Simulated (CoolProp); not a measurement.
The fluid at 378.14 K and 1.3 MPa flows at 1.6 m/s in a round tube of 25 mm bore and 15 µm roughness, fully developed (64/Re and Nu = 3.66 if laminar; Colebrook and Gnielinski if turbulent). The same conditions are run with several fluids, on thermodynamics alone (safety and materials aside).

Computed with CoolProp (reference Helmholtz-energy equation of state of each fluid (n-butane: Bücker 2006; R1234ze(E): Thol 2016; CHF3 (R23): Penoncello 2003; C3F8 (R218): Lemmon 2006; R142b: Lemmon 2006)).

**Question.** Rank n-butane, R1234ze(E), CHF3 (R23), C3F8 (R218), R142b by Reynolds number, highest first.

**Answer.** C3F8 (R218) (218000), R142b (147000), R1234ze(E) (139000), n-butane (123000), CHF3 (R23) (64900)

| fluid | Darcy friction factor | pressure drop (Pa/m) | heat-transfer coefficient (W/(m² K)) | mass flow (kg/h) |
|---|---|---|---|---|
| n-butane | 0.0202 | 31.4 | 309 | 85.7 |
| R1234ze(E) | 0.0200 | 56.4 | 260 | 156 |
| CHF3 (R23) | 0.0220 | 34.0 | 124 | 85.5 |
| C3F8 (R218) | 0.0192 | 87.6 | 361 | 252 |
| R142b | 0.0199 | 50.7 | 237 | 141 |

Transport values come from each fluid's own correlations; those of R1234ze(E), C3F8 (R218), R142b are estimates that may be off by 10 % or more.
